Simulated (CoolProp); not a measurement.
A single-stage vapour-compression cycle with the fluid: evaporating at 259.15 K (dew point), condensing at 284.15 K (bubble point), superheat 2 K, subcooling 2 K, compressor efficiency 0.7, no pressure losses. The same conditions are run with several fluids, on thermodynamics alone (safety and materials aside).

Computed with CoolProp (reference Helmholtz-energy equation of state of each fluid (fluoroethane (R161): Wu 2012; CF3OCH3 (HFE-143m): Akasaka 2012; R227EA: Lemmon 2016; R1132(E): Akasaka 2024; n-pentane: Thol 2019; chloromethane (R40): Thol 2014)).

| fluid | cooling COP | pressure ratio | discharge temperature (K) | refrigerating effect (kJ/kg) | volumetric capacity (kJ/m³) |
|---|---|---|---|---|---|
| fluoroethane (R161) | 6.62 | 2.31 | 310.5 | … | 2230 |
| CF3OCH3 (HFE-143m) | 6.60 | 2.46 | 296.1 | 178 | 1320 |
| R227EA | 6.45 | 2.58 | 286.5 | 107 | 987 |
| R1132(E) | 6.44 | 2.20 | 306.8 | 230 | 3890 |
| n-pentane | … | 3.18 | 294.4 | 347 | 145 |
| chloromethane (R40) | 6.64 | … | 333.8 | 383 | 1430 |

Question: Fill in the missing entries.

Answer: 
- fluoroethane (R161), refrigerating effect (kJ/kg): 351
- n-pentane, cooling COP: 6.78
- chloromethane (R40), pressure ratio: 2.45
